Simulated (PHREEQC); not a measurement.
Part of a PHREEQC output (ion-association model, phreeqc.dat) (species under 1e-09 mol/kgw left out):

```
Initial solution 1.

-----------------------------Solution composition------------------------------

	Elements           Molality       Moles

	K                 2.500e-03   2.500e-03
	N(5)              2.700e-02   2.700e-02
	P                 2.500e-03   2.500e-03
	Si                3.900e-05   3.900e-05

----------------------------Description of solution----------------------------

                                       pH  =   1.656      Charge balance
                                       pe  =   4.000
    Specific Conductance (µS/cm,  25°C)  = 9798
                        Density (g/cm³)  =   0.99815
                               Volume (L)  =   1.00390
                        Activity of water  =   0.999
                 Ionic strength (mol/kgw)  =   2.766e-02
                       Mass of water (kg)  =   1.000e+00
                 Total alkalinity (eq/kg)  =  -2.700e-02
                       Temperature (°C)  =  25.00
                  Electrical balance (eq)  =  -4.579e-17
 Percent error, 100*(Cat-|An|)/(Cat+|An|)  =  -0.00
                               Iterations  =  11
                                  Total H  = 1.110446e+02
                                  Total O  = 5.559737e+01

----------------------------Distribution of species----------------------------

                                               Log       Log       Log    mole V
   Species          Molality    Activity  Molality  Activity     Gamma  cm³/mol

   H+              2.516e-02   2.207e-02    -1.599    -1.656    -0.057      0.00
   H2O             5.551e+01   9.990e-01     1.744    -0.000     0.000     18.07
K             2.500e-03
   K+              2.500e-03   2.124e-03    -2.602    -2.673    -0.071      9.12
N(5)          2.700e-02
   NO3-            2.700e-02   2.283e-02    -1.569    -1.642    -0.073     29.62
P             2.500e-03
   H3PO4           1.838e-03   1.850e-03    -2.736    -2.733     0.003     47.41
   H2PO4-          6.619e-04   5.692e-04    -3.179    -3.245    -0.066     33.37
   HPO4-2          2.957e-09   1.601e-09    -8.529    -8.796    -0.267      7.22
Si            3.900e-05
   H4SiO4          3.900e-05   3.925e-05    -4.409    -4.406     0.003     52.08

------------------------------Saturation indices-------------------------------

  Phase               SI** log IAP   log K(298 K,   1 atm)

  Chalcedony       -0.85     -4.41   -3.55  SiO2
  H2(g)           -11.36    -14.46   -3.10  H2
  H2O(g)           -1.50     -0.00    1.50  H2O
  O2(g)           -60.56    -63.46   -2.89  O2
  Quartz           -0.42     -4.41   -3.98  SiO2
  SiO2(a)          -1.69     -4.41   -2.71  SiO2

**For a gas, SI = log10(fugacity). Fugacity = pressure * phi / 1 atm.
  For ideal gases, phi = 1.
```

### Question
What share of the P does its main species hold, and what mean charge does dissolved P carry?

### Answer
H3PO4 holds 74 % of the P; over all its species the charge per P is -0.26.

This is a speciation only: nothing precipitates in the calculation. Species that the database lacks are ignored. Rows of some solids may be left out of the saturation table. The pe isn't typed and stays at its default of 4, so the indices of metals, sulfur and redox gases mean little.
